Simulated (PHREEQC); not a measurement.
PHREEQC input (Pitzer model, pitzer.dat):

```
SOLUTION 1
  temp 20
  units mmol/kgw
  pH 7 charge
  Cl 13.5
  Na 13.5
END
```

Output:

```
Initial solution 1.

-----------------------------Solution composition------------------------------

	Elements           Molality       Moles

	Cl                1.350e-02   1.350e-02
	Na                1.350e-02   1.350e-02

----------------------------Description of solution----------------------------

                                       pH  =   7.080      Charge balance
                                       pe  =   4.000
    Specific Conductance (µS/cm,  20°C)  = 1397
                        Density (g/cm³)  =   0.99877
                               Volume (L)  =   1.00202
                        Activity of water  =   1.000
                 Ionic strength (mol/kgw)  =   1.350e-02
                       Mass of water (kg)  =   1.000e+00
                 Total alkalinity (eq/kg)  =   2.560e-18
                       Temperature (°C)  =  20.00
                  Electrical balance (eq)  =  -1.163e-15
 Percent error, 100*(Cat-|An|)/(Cat+|An|)  =  -0.00
                               Iterations  =   5
                         Gamma iterations  =   3
                      Osmotic coefficient  =   0.96429
                         Density of water  =   0.99820
                                  Total H  = 1.110124e+02
                                  Total O  = 5.550622e+01

----------------------------Distribution of species----------------------------

                                                    MacInnes  MacInnes
                                MacInnes       Log       Log       Log    mole V
   Species          Molality    Activity  Molality  Activity     Gamma  cm³/mol

   OH-             9.276e-08   8.230e-08    -7.033    -7.085    -0.052     -4.24
   H+              9.276e-08   8.314e-08    -7.033    -7.080    -0.048      0.00
   H2O             5.551e+01   9.995e-01     1.744    -0.000     0.000     18.05
Cl            1.350e-02
   Cl-             1.350e-02   1.200e-02    -1.870    -1.921    -0.051     17.98
Na            1.350e-02
   Na+             1.350e-02   1.205e-02    -1.870    -1.919    -0.049     -1.64

------------------------------Saturation indices-------------------------------

  Phase               SI** log IAP   log K(293 K,   1 atm)

  H2O(g)           -1.63     -0.00    1.63  H2O
  Halite           -5.41     -3.84    1.57  NaCl

**For a gas, SI = log10(fugacity). Fugacity = pressure * phi / 1 atm.
  For ideal gases, phi = 1.
```

This is a speciation only: nothing precipitates in the calculation. Rows of some solids may be left out of the saturation table. The pe isn't typed and stays at its default of 4, so the indices of metals, sulfur and redox gases mean little.
